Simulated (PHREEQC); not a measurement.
Phosphoric acid bath: speciation

Consider water at 65 °C with 0.22 mol/kgw NaH2PO4, 0.0061 mol/kgw HF and 0.00041 mol/kgw H4SiO4. Closed to the air; pH follows from the charge balance.

Computed with PHREEQC (ion-association model, wateq4f.dat).

Each row changes one thing in this solution. No solid was allowed to form.

```tsv
case	pH	ionic strength (mol/kgw)	H3PO4 (mol/kgw)	HPO4-2 (mol/kgw)
as made	3.84	0.220	0.00481	0.000309
H4SiO4 left out	3.83	0.220	0.00486	0.000305
HF left out	4.42	0.221	0.00128	0.00119
HF from 0.0061 to 0.00061 mol/kgw	4.33	0.221	0.00157	0.000966
NaH2PO4 replaced by (NH4)2HPO4 at the same molality	7.22	0.588	3.07e-7	0.181
HF from 0.0061 to 0.0122 mol/kgw	3.64	0.220	0.00753	0.000192
HF from 0.0061 to 0.00122 mol/kgw	4.25	0.221	0.00191	0.000795
0.0067 mol/kgw Na2CO3 added	5.14	0.239	0.000235	0.00626
```

Complexes and solids missing from the database can't appear. Some of these states are supersaturated (in Quartz (slow to form), for instance). H3PO4, which wateq4f.dat lacks, is added to it with the constant of phreeqc.dat. Away from 25 °C the constants follow the database's enthalpies or fits; those with neither stay at their 25 °C values. SiF6-2 is the database's only silicon fluoride.
